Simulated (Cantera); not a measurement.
What does this Cantera script print?

```python
import numpy as np
import cantera as ct

gas_names = [...]  # 93 gases of nasa_gas.yaml made of C, H, N, Ti
cond_names = """
    C(gr) C6H6(L) C7H8(L) C8H18(L),n-octa Ti(a) Ti(b) Ti(L) TiC(s) TiC(L) TiN(s) TiN(L)
""".split()


# ... load() reads the species with a 1 bar reference pressure and builds the phases ...
atoms = {
    'Ti(NMe2)4': {'Ti': 1, 'C': 8, 'H': 24, 'N': 4},
    'H2': {'H': 2},
}
top_T = {'C(gr)': 4500}  # K; cautious upper limits of use, not melting points


# ... equilibrate(T, P, feed) seeds the gas with the atoms and calls Mixture.equilibrate('TP', solver="vcs", rtol=1e-11, max_steps=5000) ...
results = []
feed = {'Ti(NMe2)4': 1, 'H2': 78}  # mol
T = 1498.15  # K
for P in [10, 46, 220, 1000, 4600, 22000, 100000]:
    mix = equilibrate(T, P, feed)
    results.append((T, P, feed, dict(zip(mix.species_names, mix.species_moles))))

top = {s: max(r[3][s] / sum(r[3][g] for g in gas_names) for r in results) for s in gas_names}
cols = sorted((s for s in top if top[s] > 1e-05), key=lambda s: -top[s])[:6]
seen = [c for c in cond_names if any(r[3].get(c, 0) > 1e-12 for r in results)]
print("log10 of partial pressures in bar; condensed amounts in mol")
print(f"{'P/Pa':>10s}" + "".join(f"{s[:9]:>10s}" for s in cols + seen))
for T, P, feed, n in results:
    ng = sum(n[g] for g in gas_names)
    print(f"{P:10.4g}" + "".join(f"{np.log10(max(n[s] / ng * P / 1e5, 1e-99)):10.3f}" for s in cols)
          + "".join(f"{n.get(c, 0):10.4g}" for c in seen))
```

Result:

```
log10 of partial pressures in bar; condensed amounts in mol
      P/Pa        H2        N2       CH4         H       HCN     C(gr)    TiC(s)    TiN(s)
        10    -4.010    -5.665   -10.607    -6.769    -7.819     6.984         1         0
        46    -3.347    -5.002    -9.281    -6.438    -7.156     6.984         1         0
       220    -2.667    -4.322    -7.921    -6.098    -6.476     6.984         1         0
      1000    -2.010    -3.664    -6.606    -5.769    -5.819     6.982         1         0
      4600    -1.347    -3.002    -5.280    -5.438    -5.156     6.974         1         0
   2.2e+04    -0.667    -2.322    -3.921    -5.098    -4.476     6.934         1         0
     1e+05    -0.008    -1.786    -2.603    -4.768    -3.879     7.758         0         1
```

Method: chemical equilibrium by Gibbs-energy minimisation in Cantera with the NASA 1993 tables (ideal gas, pure condensed phases). The feed counts by its element totals alone. TiN, TiC: taken at fixed stoichiometry. Condensed phases not in the tables: solid solutions among these carbides, nitrides and lower oxides.
